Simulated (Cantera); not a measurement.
A freely propagating, adiabatic, planar premixed flame of 9.51 % C2H4, 19.0 % O2, 71.5 % N2, equivalence ratio 1.5, unburnt at 675 K and 5.33 atm; unity-Lewis-number transport, grid criteria slope 0.08 and curve 0.16, no radiation.

Computed with Cantera and GRI-Mech 3.0 (53 species, 325 reactions). GRI-Mech 3.0 was tuned for natural gas; its chemistry of ethylene as a main component is partial and can be far from experiment. Unity Lewis numbers drop preferential diffusion, which matters most where H2 and H carry the flame. Burning velocities carry a grid error of a few per cent, more on coarse grids.

**Question.** Predict: laminar burning velocity; thermal thickness; peak x(O); peak x(HO2); peak x(CH2).

**Answer.** 
```
Quantity                      Value
------------------------  ---------
laminar burning velocity   173 cm/s
thermal thickness         0.0530 mm
peak x(O)                  0.000848
peak x(HO2)                 0.00103
peak x(CH2)                0.000165
```
